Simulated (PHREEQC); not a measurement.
PHREEQC input (ion-association model, wateq4f.dat):

```
SOLUTION_SPECIES
  PO4-3 + 3H+ = H3PO4  # constants of phreeqc.dat
    -log_k 21.721
    -delta_h -10.1 kJ
SOLUTION 1
  temp 54
  units mol/kgw
  pH 7 charge
  F 0.910042
  N(-3) 0.000662
  Si 0.12
  P 0.00031
END
```

Output (species under 1e-12 mol/kgw left out):

```
Initial solution 1.

-----------------------------Solution composition------------------------------

	Elements           Molality       Moles

	F                 9.100e-01   9.100e-01
	N(-3)             6.620e-04   6.620e-04
	P                 3.100e-04   3.100e-04
	Si                1.200e-01   1.200e-01

----------------------------Description of solution----------------------------

                                       pH  =   0.735      Charge balance
                                       pe  =   4.000
                        Activity of water  =   0.991
                 Ionic strength (mol/kgw)  =   3.609e-01
                       Mass of water (kg)  =   1.000e+00
                 Total alkalinity (eq/kg)  =  -9.097e-01
                       Temperature (°C)  =  54.00
                  Electrical balance (eq)  =  -4.199e-14
 Percent error, 100*(Cat-|An|)/(Cat+|An|)  =  -0.00
                               Iterations  =  11
                                  Total H  = 1.114454e+02
                                  Total O  = 5.550746e+01

----------------------------Distribution of species----------------------------

                                               Log       Log       Log    mole V
   Species          Molality    Activity  Molality  Activity     Gamma  cm³/mol

   H+              2.402e-01   1.841e-01    -0.619    -0.735    -0.116      0.00
   H2O             5.551e+01   9.910e-01     1.744    -0.004     0.000     18.27
F             9.100e-01
   HF              1.477e-01   1.605e-01    -0.831    -0.794     0.036     (0)
   SiF6-2          1.200e-01   2.704e-02    -0.921    -1.568    -0.647     (0)
   H2F2            2.054e-02   2.232e-02    -1.687    -1.651     0.036     (0)
   F-              5.195e-04   3.352e-04    -3.284    -3.475    -0.190     (0)
   HF2-            3.644e-04   2.351e-04    -3.438    -3.629    -0.190     (0)
N(-3)         6.620e-04
   NH4+            6.620e-04   4.753e-04    -3.179    -3.323    -0.144     (0)
   NH3             9.445e-12   9.445e-12   -11.025   -11.025     0.000     (0)
P             3.100e-04
   H3PO4           2.975e-04   3.233e-04    -3.526    -3.490     0.036     (0)
   H2PO4-          1.245e-05   8.704e-06    -4.905    -5.060    -0.156     (0)
   HPO4-2          1.510e-11   3.404e-12   -10.821   -11.468    -0.647     (0)
Si            1.200e-01
   SiF6-2          1.200e-01   2.704e-02    -0.921    -1.568    -0.647     (0)
   H4SiO4          1.109e-07   1.205e-07    -6.955    -6.919     0.036     (0)

------------------------------Saturation indices-------------------------------

  Phase               SI** log IAP   log K(327 K,   1 atm)

  Chalcedony       -3.67     -6.91   -3.24  SiO2
  Cristobalite     -3.68     -6.91   -3.23  SiO2
  H2(g)            -9.47    -12.73   -3.26  H2
  H2O(g)           -0.83     -0.00    0.83  H2O
  NH3(g)          -12.26    -11.02    1.24  NH3
  O2(g)           -55.35    -58.39   -3.05  O2
  Quartz           -3.32     -6.91   -3.59  SiO2
  Silicagel        -4.18     -6.91   -2.73  SiO2
  SiO2(a)          -4.42     -6.91   -2.49  SiO2

**For a gas, SI = log10(fugacity). Fugacity = pressure * phi / 1 atm.
  For ideal gases, phi = 1.
```

Precipitation was switched off in this run. Complexes and solids missing from the database can't appear. H3PO4, which wateq4f.dat lacks, is added to it with the constant of phreeqc.dat. At this temperature some constants are extrapolated from 25 °C, and those without enthalpy data are left unchanged. SiF6-2 is the database's only silicon fluoride. Rows of some solids may be left out of the saturation table. The pe isn't typed and stays at its default of 4, so the indices of metals, sulfur and redox gases mean little. Solids whose constants lack an enthalpy keep their 25 °C log K in the table.
